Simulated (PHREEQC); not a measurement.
Part of a PHREEQC output (ion-association model, wateq4f.dat) (species under 1e-09 mol/kgw left out):

```
Initial solution 1.

-----------------------------Solution composition------------------------------

	Elements           Molality       Moles

	Cl                7.690e-02   7.690e-02
	Fe(3)             6.300e-03   6.300e-03
	Na                3.200e-02   3.200e-02
	S(6)              5.900e-02   5.900e-02
	Zn                1.300e-02   1.300e-02

----------------------------Description of solution----------------------------

                                       pH  =   1.175      Charge balance
                                       pe  =   4.000
                        Activity of water  =   0.996
                 Ionic strength (mol/kgw)  =   1.690e-01
                       Mass of water (kg)  =   1.000e+00
                 Total alkalinity (eq/kg)  =  -1.306e-01
                       Temperature (°C)  =  15.00
                  Electrical balance (eq)  =   2.725e-11
 Percent error, 100*(Cat-|An|)/(Cat+|An|)  =   0.00
                               Iterations  =  15
                                  Total H  = 1.111305e+02
                                  Total O  = 5.574223e+01

----------------------------Distribution of species----------------------------

                                               Log       Log       Log    mole V
   Species          Molality    Activity  Molality  Activity     Gamma  cm³/mol

   H+              8.295e-02   6.691e-02    -1.081    -1.175    -0.093      0.00
   H2O             5.551e+01   9.956e-01     1.744    -0.002     0.000     18.03
Cl            7.690e-02
   Cl-             7.613e-02   5.544e-02    -1.118    -1.256    -0.138     (0)
   ZnCl+           4.073e-04   2.991e-04    -3.390    -3.524    -0.134     (0)
   FeCl+2          2.506e-04   8.047e-05    -3.601    -4.094    -0.493     (0)
   FeCl2+          3.653e-05   2.766e-05    -4.437    -4.558    -0.121     (0)
   ZnCl2           1.602e-05   1.666e-05    -4.795    -4.778     0.017     (0)
   ZnCl3-          1.326e-06   9.737e-07    -5.877    -6.012    -0.134     (0)
   FeCl3           1.475e-07   1.534e-07    -6.831    -6.814     0.017     (0)
   ZnCl4-2         7.764e-08   2.493e-08    -7.110    -7.603    -0.493     (0)
Fe(3)         6.300e-03
   FeSO4+          3.652e-03   2.749e-03    -2.437    -2.561    -0.123     (0)
   FeHSO4+2        1.528e-03   5.025e-04    -2.816    -3.299    -0.483     (0)
   Fe+3            4.617e-04   6.672e-05    -3.336    -4.176    -0.840     (0)
   Fe(SO4)2-       3.603e-04   2.729e-04    -3.443    -3.564    -0.121     (0)
   FeCl+2          2.506e-04   8.047e-05    -3.601    -4.094    -0.493     (0)
   FeCl2+          3.653e-05   2.766e-05    -4.437    -4.558    -0.121     (0)
   FeOH+2          1.086e-05   3.486e-06    -4.964    -5.458    -0.493     (0)
   FeCl3           1.475e-07   1.534e-07    -6.831    -6.814     0.017     (0)
   Fe2(OH)2+4      4.285e-08   5.015e-10    -7.368    -9.300    -1.932     (0)
   Fe(OH)2+        1.527e-08   1.160e-08    -7.816    -7.936    -0.120     (0)
Na            3.200e-02
   Na+             3.131e-02   2.367e-02    -1.504    -1.626    -0.121     (0)
   NaSO4-          6.912e-04   5.249e-04    -3.160    -3.280    -0.120     (0)
S(6)          5.900e-02
   HSO4-           3.353e-02   2.494e-02    -1.475    -1.603    -0.129     (0)
   SO4-2           1.495e-02   4.725e-03    -1.825    -2.326    -0.500     (0)
   FeSO4+          3.652e-03   2.749e-03    -2.437    -2.561    -0.123     (0)
   ZnSO4           3.112e-03   3.235e-03    -2.507    -2.490     0.017     (0)
   FeHSO4+2        1.528e-03   5.025e-04    -2.816    -3.299    -0.483     (0)
   NaSO4-          6.912e-04   5.249e-04    -3.160    -3.280    -0.120     (0)
   Zn(SO4)2-2      4.091e-04   1.346e-04    -3.388    -3.871    -0.483     (0)
   Fe(SO4)2-       3.603e-04   2.729e-04    -3.443    -3.564    -0.121     (0)
Zn            1.300e-02
   Zn+2            9.054e-03   3.163e-03    -2.043    -2.500    -0.457     (0)
   ZnSO4           3.112e-03   3.235e-03    -2.507    -2.490     0.017     (0)
   Zn(SO4)2-2      4.091e-04   1.346e-04    -3.388    -3.871    -0.483     (0)
   ZnCl+           4.073e-04   2.991e-04    -3.390    -3.524    -0.134     (0)
   ZnCl2           1.602e-05   1.666e-05    -4.795    -4.778     0.017     (0)
   ZnCl3-          1.326e-06   9.737e-07    -5.877    -6.012    -0.134     (0)
   ZnCl4-2         7.764e-08   2.493e-08    -7.110    -7.603    -0.493     (0)

------------------------------Saturation indices-------------------------------

  Phase               SI** log IAP   log K(288 K,   1 atm)

  Bianchite        -3.08     -4.84   -1.76  ZnSO4:6H2O
  Fe(OH)2.7Cl.3     1.65     -1.39   -3.04  Fe(OH)2.7Cl0.3
  Fe(OH)3(a)       -5.55     -0.66    4.89  Fe(OH)3
  Goethite         -0.02     -0.66   -0.63  FeOOH
  Goslarite        -2.79     -4.84   -2.04  ZnSO4:7H2O
  H2(g)           -10.35    -13.45   -3.11  H2
  H2O(g)           -1.78     -0.00    1.78  H2O
  Halite           -4.44     -2.88    1.56  NaCl
  Hematite          1.91     -1.31   -3.22  Fe2O3
  Jarosite-Na      -7.41    -11.77   -4.36  NaFe3(SO4)2(OH)6
  JarositeH        -7.33    -11.32   -3.99  (H3O)Fe3(SO4)2(OH)6
  Maghemite        -7.70     -1.31    6.39  Fe2O3
  Mirabilite       -4.00     -5.60   -1.60  Na2SO4:10H2O
  O2(g)           -66.00    -68.81   -2.81  O2
  Thenardite       -5.41     -5.58   -0.16  Na2SO4
  Zincite(c)      -11.85     -0.15   11.70  ZnO
  Zincosite        -8.32     -4.83    3.50  ZnSO4
  Zn(OH)2-a       -12.60     -0.15   12.45  Zn(OH)2
  Zn(OH)2-b       -11.90     -0.15   11.75  Zn(OH)2
  Zn(OH)2-c       -12.35     -0.15   12.20  Zn(OH)2
  Zn(OH)2-e       -11.65     -0.15   11.50  Zn(OH)2
  Zn(OH)2-g       -11.86     -0.15   11.71  Zn(OH)2
  Zn2(OH)2SO4     -12.48     -4.98    7.50  Zn2(OH)2SO4
  Zn2(OH)3Cl      -17.94     -2.74   15.20  Zn2(OH)3Cl
  Zn3O(SO4)2      -30.40     -9.80   20.60  ZnO:2ZnSO4
  Zn4(OH)6SO4     -33.69     -5.29   28.40  Zn4(OH)6SO4
  Zn5(OH)8Cl2     -44.13     -5.63   38.50  Zn5(OH)8Cl2
  ZnCl2           -12.49     -5.01    7.47  ZnCl2
  ZnMetal         -37.19    -10.50   26.69  Zn
  ZnO(a)          -11.46     -0.15   11.31  ZnO
  ZnSO4:H2O        -4.53     -4.83   -0.30  ZnSO4:H2O

**For a gas, SI = log10(fugacity). Fugacity = pressure * phi / 1 atm.
  For ideal gases, phi = 1.
```

Task: What share of the S does its main species hold, and what mean charge does dissolved S carry?

Result: HSO4- holds 57 % of the S; over all its species the charge per S is -0.99.

Precipitation was switched off in this run. The solution is supersaturated, for example in Hematite (slow to form), so a real one may precipitate; this is no full list. Rows of some solids may be left out of the saturation table. The pe isn't typed and stays at its default of 4, so the indices of metals, sulfur and redox gases mean little. Solids whose constants lack an enthalpy keep their 25 °C log K in the table.
